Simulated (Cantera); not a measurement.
A freely propagating, adiabatic, planar premixed flame of C₂H₄ : O₂ : N₂ = 1 : 2.73 : 10.3 (molar parts), equivalence ratio 1.1, unburnt at 375 K and 0.133 bar; mixture-averaged transport, grid criteria slope 0.08 and curve 0.16, no radiation.

Model: GRI-Mech 3.0 (53 species, 325 reactions), integrated in Cantera. GRI-Mech 3.0 was tuned for natural gas; its chemistry of ethylene as a main component is partial and can be far from experiment. Burning velocities carry a grid error of a few per cent, more on coarse grids.

Task: Predict: laminar burning velocity; thermal thickness; peak x(O); peak x(CH₂O).

Result: 
* **laminar burning velocity**: 150 cm/s
* **thermal thickness**: 1.63 mm
* **peak x(O)**: 0.00864
* **peak x(CH₂O)**: 0.00154
